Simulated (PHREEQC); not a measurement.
Part of a PHREEQC output (ion-association model, phreeqc.dat) (species under 1e-09 mol/kgw left out):

```
Initial solution 1.

-----------------------------Solution composition------------------------------

	Elements           Molality       Moles

	Ca                1.100e-03   1.100e-03
	Cl                2.200e-03   2.200e-03
	Na                7.200e-05   7.200e-05
	S(6)              5.536e-03   5.536e-03
	Zn                5.500e-03   5.500e-03

----------------------------Description of solution----------------------------

                                       pH  =   5.813      Charge balance
                                       pe  =   4.000
    Specific Conductance (µS/cm,  25°C)  = 1134
                        Density (g/cm³)  =   0.99805
                               Volume (L)  =   1.00297
                        Activity of water  =   1.000
                 Ionic strength (mol/kgw)  =   1.910e-02
                       Mass of water (kg)  =   1.000e+00
                 Total alkalinity (eq/kg)  =   1.534e-14
                       Temperature (°C)  =  25.00
                  Electrical balance (eq)  =   3.805e-13
 Percent error, 100*(Cat-|An|)/(Cat+|An|)  =   0.00
                               Iterations  =   5
                                  Total H  = 1.110124e+02
                                  Total O  = 5.552836e+01

----------------------------Distribution of species----------------------------

                                               Log       Log       Log    mole V
   Species          Molality    Activity  Molality  Activity     Gamma  cm³/mol

   H+              1.724e-06   1.536e-06    -5.763    -5.813    -0.050      0.00
   OH-             7.576e-09   6.586e-09    -8.121    -8.181    -0.061     -3.99
   H2O             5.551e+01   9.998e-01     1.744    -0.000     0.000     18.07
Ca            1.100e-03
   Ca+2            8.853e-04   5.254e-04    -3.053    -3.280    -0.227    -17.82
   CaSO4           2.147e-04   2.156e-04    -3.668    -3.666     0.002      7.50
   CaHSO4+         2.494e-09   2.178e-09    -8.603    -8.662    -0.059     (0)
Cl            2.200e-03
   Cl-             2.186e-03   1.903e-03    -2.660    -2.721    -0.060     18.17
   ZnCl+           1.430e-05   1.246e-05    -4.845    -4.904    -0.060    -13.89
   ZnOHCl          9.932e-08   9.976e-08    -7.003    -7.001     0.002     (0)
   ZnCl2           2.472e-08   2.483e-08    -7.607    -7.605     0.002    102.03
Na            7.200e-05
   Na+             7.118e-05   6.229e-05    -4.148    -4.206    -0.058     -1.33
   NaSO4-          8.209e-07   7.205e-07    -6.086    -6.142    -0.057     14.67
S(6)          5.536e-03
   SO4-2           3.924e-03   2.308e-03    -2.406    -2.637    -0.231     14.91
   ZnSO4           1.311e-03   1.316e-03    -2.883    -2.881     0.002     21.71
   CaSO4           2.147e-04   2.156e-04    -3.668    -3.666     0.002      7.50
   Zn(SO4)2-2      4.252e-05   2.469e-05    -4.371    -4.607    -0.236    -12.60
   NaSO4-          8.209e-07   7.205e-07    -6.086    -6.142    -0.057     14.67
   HSO4-           3.949e-07   3.448e-07    -6.403    -6.462    -0.059     40.38
   CaHSO4+         2.494e-09   2.178e-09    -8.603    -8.662    -0.059     (0)
Zn            5.500e-03
   Zn+2            4.130e-03   2.433e-03    -2.384    -2.614    -0.230    -25.05
   ZnSO4           1.311e-03   1.316e-03    -2.883    -2.881     0.002     21.71
   Zn(SO4)2-2      4.252e-05   2.469e-05    -4.371    -4.607    -0.236    -12.60
   ZnCl+           1.430e-05   1.246e-05    -4.845    -4.904    -0.060    -13.89
   ZnOH+           1.989e-06   1.736e-06    -5.701    -5.760    -0.059     (0)
   ZnOHCl          9.932e-08   9.976e-08    -7.003    -7.001     0.002     (0)
   ZnCl2           2.472e-08   2.483e-08    -7.607    -7.605     0.002    102.03
   Zn(OH)2         1.291e-08   1.297e-08    -7.889    -7.887     0.002     (0)

------------------------------Saturation indices-------------------------------

  Phase               SI** log IAP   log K(298 K,   1 atm)

  Gypsum           -1.34     -5.92   -4.58  CaSO4:2H2O
  H2(g)           -19.68    -22.78   -3.10  H2
  H2O(g)           -1.50     -0.00    1.50  H2O
  Halite           -8.50     -6.93    1.57  NaCl
  O2(g)           -43.93    -46.83   -2.89  O2
  Zn(OH)2(e)       -2.49      9.01   11.50  Zn(OH)2

**For a gas, SI = log10(fugacity). Fugacity = pressure * phi / 1 atm.
  For ideal gases, phi = 1.
```

Q: What share of the Zn does its main species hold, and what mean charge does dissolved Zn carry?

A: Zn+2 holds 75 % of the Zn; over all its species the charge per Zn is 1.49.

No solid was allowed to form. Rows of some solids may be left out of the saturation table. The pe isn't typed and stays at its default of 4, so the indices of metals, sulfur and redox gases mean little.
